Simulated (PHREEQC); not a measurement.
Part of a PHREEQC output (ion-association model, wateq4f.dat) (species under 1e-09 mol/kgw left out):

```
Initial solution 1.

-----------------------------Solution composition------------------------------

	Elements           Molality       Moles

	C(4)              1.200e-03   1.200e-03
	Cd                2.000e-01   2.000e-01
	Cl                4.000e-01   4.000e-01
	Na                1.200e-03   1.200e-03

----------------------------Description of solution----------------------------

                                       pH  =   6.474      Charge balance
                                       pe  =   4.000
                        Activity of water  =   0.994
                 Ionic strength (mol/kgw)  =   1.978e-01
                       Mass of water (kg)  =   1.000e+00
                 Total alkalinity (eq/kg)  =   1.200e-03
                       Total CO2 (mol/kg)  =   1.200e-03
                       Temperature (°C)  =  78.00
                  Electrical balance (eq)  =  -1.795e-17
 Percent error, 100*(Cat-|An|)/(Cat+|An|)  =  -0.00
                               Iterations  =   9
                                  Total H  = 1.110136e+02
                                  Total O  = 5.550982e+01

----------------------------Distribution of species----------------------------

                                               Log       Log       Log    mole V
   Species          Molality    Activity  Molality  Activity     Gamma  cm³/mol

   OH-             9.696e-07   6.621e-07    -6.013    -6.179    -0.166     (0)
   H+              4.299e-07   3.356e-07    -6.367    -6.474    -0.107      0.00
   H2O             5.551e+01   9.938e-01     1.744    -0.003     0.000     18.52
C(4)          1.200e-03
   HCO3-           6.957e-04   5.045e-04    -3.158    -3.297    -0.140     (0)
   CO2             3.492e-04   3.654e-04    -3.457    -3.437     0.020     (0)
   CdHCO3+         1.539e-04   1.111e-04    -3.813    -3.954    -0.141     (0)
   CdCO3           5.959e-07   6.237e-07    -6.225    -6.205     0.020     (0)
   CO3-2           4.076e-07   1.127e-07    -6.390    -6.948    -0.558     (0)
   NaHCO3          2.339e-07   2.448e-07    -6.631    -6.611     0.020     (0)
   NaCO3-          2.417e-08   1.752e-08    -7.617    -7.756    -0.140     (0)
Cd            2.000e-01
   CdCl+           1.195e-01   8.632e-02    -0.923    -1.064    -0.141     (0)
   CdCl2           4.529e-02   4.740e-02    -1.344    -1.324     0.020     (0)
   Cd+2            2.559e-02   6.967e-03    -1.592    -2.157    -0.565     (0)
   CdCl3-          9.100e-03   6.573e-03    -2.041    -2.182    -0.141     (0)
   CdOHCl          2.632e-04   2.755e-04    -3.580    -3.560     0.020     (0)
   CdHCO3+         1.539e-04   1.111e-04    -3.813    -3.954    -0.141     (0)
   CdOH+           6.684e-05   4.828e-05    -4.175    -4.316    -0.141     (0)
   Cd2OH+3         1.757e-05   9.407e-07    -4.755    -6.027    -1.271     (0)
   CdCO3           5.959e-07   6.237e-07    -6.225    -6.205     0.020     (0)
Cl            4.000e-01
   Cl-             1.624e-01   1.116e-01    -0.790    -0.952    -0.163     (0)
   CdCl+           1.195e-01   8.632e-02    -0.923    -1.064    -0.141     (0)
   CdCl2           4.529e-02   4.740e-02    -1.344    -1.324     0.020     (0)
   CdCl3-          9.100e-03   6.573e-03    -2.041    -2.182    -0.141     (0)
   CdOHCl          2.632e-04   2.755e-04    -3.580    -3.560     0.020     (0)
Na            1.200e-03
   Na+             1.200e-03   8.630e-04    -2.921    -3.064    -0.143     (0)
   NaHCO3          2.339e-07   2.448e-07    -6.631    -6.611     0.020     (0)
   NaCO3-          2.417e-08   1.752e-08    -7.617    -7.756    -0.140     (0)

------------------------------Saturation indices-------------------------------

  Phase               SI** log IAP   log K(351 K,   1 atm)

  Cd(gamma)       -21.74    -10.16   11.58  Cd
  Cd(OH)2          -2.86     10.79   13.65  Cd(OH)2
  Cd(OH)2(a)       -0.65     10.79   11.43  Cd(OH)2
  CdCl2            -2.89     -4.06   -1.17  CdCl2
  CdCl2:2.5H2O     -2.32     -4.07   -1.75  CdCl2:2.5H2O
  CdCl2:H2O        -2.15     -4.06   -1.91  CdCl2:H2O
  CdMetal         -21.66    -10.16   11.50  Cd
  CdOHCl            0.66      3.36    2.70  CdOHCl
  CO2(g)           -1.55     -3.44   -1.89  CO2
  H2(g)           -20.95    -24.29   -3.34  H2
  H2O(g)           -0.35     -0.00    0.35  H2O
  Halite           -5.70     -4.02    1.68  NaCl
  Monteponite      -0.24     10.79   11.03  CdO
  Nahcolite        -6.22     -6.36   -0.14  NaHCO3
  Natron          -13.53    -13.10    0.43  Na2CO3:10H2O
  O2(g)           -26.17    -29.28   -3.10  O2
  Otavite           3.00     -9.11  -12.10  CdCO3
  Thermonatrite   -12.89    -13.08   -0.18  Na2CO3:H2O
  Trona           -16.66    -19.44   -2.79  NaHCO3:Na2CO3:2H2O

**For a gas, SI = log10(fugacity). Fugacity = pressure * phi / 1 atm.
  For ideal gases, phi = 1.
```

**Question.** What share of the Cl does its main species hold, and what mean charge does dissolved Cl carry?

**Answer.** Cl- holds 41 % of the Cl; over all its species the charge per Cl is -0.13.

Precipitation was switched off in this run. The solution is supersaturated, for example in Otavite, CdOHCl, so a real one may precipitate; this is no full list. Constants without temperature data keep their 25 °C values here. Rows of some solids may be left out of the saturation table. The pe isn't typed and stays at its default of 4, so the indices of metals, sulfur and redox gases mean little. Solids whose constants lack an enthalpy keep their 25 °C log K in the table.
